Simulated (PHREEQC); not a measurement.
Part of a PHREEQC output (ion-association model, phreeqc.dat) (species under 1e-09 mol/kgw left out):

```
Initial solution 1.

-----------------------------Solution composition------------------------------

	Elements           Molality       Moles

	K                 3.200e-02   3.200e-02
	P                 1.600e-02   1.600e-02

----------------------------Description of solution----------------------------

                                       pH  =   9.322      Charge balance
                                       pe  =   4.000
    Specific Conductance (µS/cm,  25°C)  = 3261
                        Density (g/cm³)  =   0.99940
                               Volume (L)  =   1.00339
                        Activity of water  =   0.999
                 Ionic strength (mol/kgw)  =   4.713e-02
                       Mass of water (kg)  =   1.000e+00
                 Total alkalinity (eq/kg)  =   1.600e-02
                       Temperature (°C)  =  25.00
                  Electrical balance (eq)  =  -1.106e-12
 Percent error, 100*(Cat-|An|)/(Cat+|An|)  =  -0.00
                               Iterations  =   9
                                  Total H  = 1.110285e+02
                                  Total O  = 5.557024e+01

----------------------------Distribution of species----------------------------

                                               Log       Log       Log    mole V
   Species          Molality    Activity  Molality  Activity     Gamma  cm³/mol

   OH-             2.605e-05   2.124e-05    -4.584    -4.673    -0.089     -3.88
   H2O             5.551e+01   9.992e-01     1.744    -0.000     0.000     18.07
K             3.200e-02
   K+              3.156e-02   2.578e-02    -1.501    -1.589    -0.088      9.16
   KHPO4-          4.402e-04   3.662e-04    -3.356    -3.436    -0.080     38.34
P             1.600e-02
   HPO4-2          1.545e-02   7.286e-03    -1.811    -2.138    -0.326      7.41
   KHPO4-          4.402e-04   3.662e-04    -3.356    -3.436    -0.080     38.34
   H2PO4-          6.717e-05   5.588e-05    -4.173    -4.253    -0.080     33.44
   PO4-3           4.112e-05   6.898e-06    -4.386    -5.161    -0.775    -21.71

------------------------------Saturation indices-------------------------------

  Phase               SI** log IAP   log K(298 K,   1 atm)

  H2(g)           -26.69    -29.79   -3.10  H2
  H2O(g)           -1.50     -0.00    1.50  H2O
  O2(g)           -29.90    -32.79   -2.89  O2

**For a gas, SI = log10(fugacity). Fugacity = pressure * phi / 1 atm.
  For ideal gases, phi = 1.
```

**Question.** What share of the P does its main species hold, and what mean charge does dissolved P carry?

**Answer.** HPO4-2 holds 97 % of the P; over all its species the charge per P is -1.97.

No solid was allowed to form. Species that the database lacks are ignored. Rows of some solids may be left out of the saturation table. The pe isn't typed and stays at its default of 4, so the indices of metals, sulfur and redox gases mean little.
